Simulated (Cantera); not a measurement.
What does this Cantera script print?

```python
import numpy as np
import cantera as ct

gas_names = """
    H H2 N NH NH2 NH3 N2 N2H2 N2H4 Ti
""".split()
cond_names = """
    Ti(a) Ti(b) Ti(L) TiN(s) TiN(L)
""".split()


def load(file, names, dense=False):
    # The tables refer to 1 bar. Condensed volumes are neglected.
    table = {s.name: s for s in ct.Species.list_from_file(file)}
    out = []
    for n in names:
        d = dict(table[n].input_data)
        d["thermo"] = dict(d["thermo"], **{"reference-pressure": 1e5})
        if dense:
            d["equation-of-state"] = {"model": "constant-volume", "density": "1e6 g/cm^3"}
        out.append(ct.Species.from_dict(d))
    return out


gas = ct.Solution(thermo="ideal-gas", species=load("nasa_gas.yaml", gas_names))
cond = {s.name: ct.Solution(thermo="fixed-stoichiometry", species=[s], name=s.name)
        for s in load("nasa_condensed.yaml", cond_names, dense=True)}
atoms = {
    'TiN': {'Ti': 1, 'N': 1},
    'H2': {'H': 2},
}
top_T = {}  # K; cautious upper limits of use, not melting points


def equilibrate(T, P, feed):
    n = {}
    for name, mol in feed.items():
        for a, k in atoms[name].items():
            n[a] = n.get(a, 0.0) + k * mol
    gas.TPX = T, P, n
    mass = sum(n.values()) * gas.mean_molecular_weight
    gas.equilibrate("TP")
    valid = [c for c in cond.values() if c.min_temp <= T <= top_T.get(c.name, c.max_temp)]
    mix = ct.Mixture([(gas, mass / gas.mean_molecular_weight)] + [(c, 0.0) for c in valid])
    mix.T, mix.P = T, P
    mix.equilibrate("TP", solver="vcs", rtol=1e-11, max_steps=5000)
    return mix


results = []
feed = {'TiN': 1, 'H2': 0.01}  # mol
T = 2500  # K
P = 1000  # Pa
mix = equilibrate(T, P, feed)
results.append((T, P, feed, dict(zip(mix.species_names, mix.species_moles))))
x = sorted(zip(gas.X, gas.species_names), reverse=True)
print(f"T = {T:g} K  P = {P:g} Pa  gas = {mix.phase_moles(0):.4g} mol")
print("   x: " + "  ".join(f"{s} {v:.3e}" for v, s in x if v > 0.001))
print("   condensed (mol): " + ("  ".join(f"{mix.phase(i).name} {mix.phase_moles(i):.4g}"
      for i in range(1, mix.n_phases) if mix.phase_moles(i) > 1e-12) or "none"))
```

Output:

```
T = 2500 K  P = 1000 Pa  gas = 0.01285 mol
   x: H2 6.752e-01  H 2.066e-01  Ti 7.884e-02  N2 3.942e-02
   condensed (mol): TiN(s) 0.999
```

Cantera equilibrium calculation (NASA polynomials, part measured and part estimated; ideal gas, pure solids and liquids). TiN: taken at fixed stoichiometry.
